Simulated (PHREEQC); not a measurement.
A made-up water analysis in mmol/kgw, 25 °C, pH 5.69, pe 1.3:

```tsv
constituent	mmol/kgw
Na	0.000806
K	1.88e-09
Ca	0.000386
Mg	0.000649
Cl	0.000225
S(6)	0.000324
Alkalinity (meq/kgw)	0.00197
B	9.35e-07
N(-3)	7.93e-06
Si	1.53e-05
Br	6.8e-05
Fe(2)	1.32e-05
Ba	6.32e-05
```

Cl is adjusted to close the charge balance.
Valence states are taken as typed.

Model: ion-association model, phreeqc.dat, run in PHREEQC.

```csv
quantity,before,after
ionic strength (mol/kgw),6.52e-6,6.52e-6
CO2 (mol/kgw),1.84e-5,1.39e-5
HCO3- (mol/kgw),4.01e-6,3.03e-6
CO3-2 (mol/kgw),9.30e-11,7.02e-11
HSO4- (mol/kgw),6.37e-11,6.37e-11
MgSO4 (mol/kgw),4.81e-11,4.81e-11
SI of Quartz (SiO2),-3.83,-3.83
SI of Barite (BaSO4),-3.86,-3.86
```

Problem. What was changed between the two runs?
A) Alkalinity from 0.00197 to 0.000985 mmol/kgw
B) temperature from 25 to 75 °C at the same typed pH
C) pH from 5.69 to 5.5 at the same alkalinity
D) all concentrations times 3 at the same typed pH

Solution. A, Alkalinity from 0.00197 to 0.000985 mmol/kgw

Precipitation was switched off in this run.
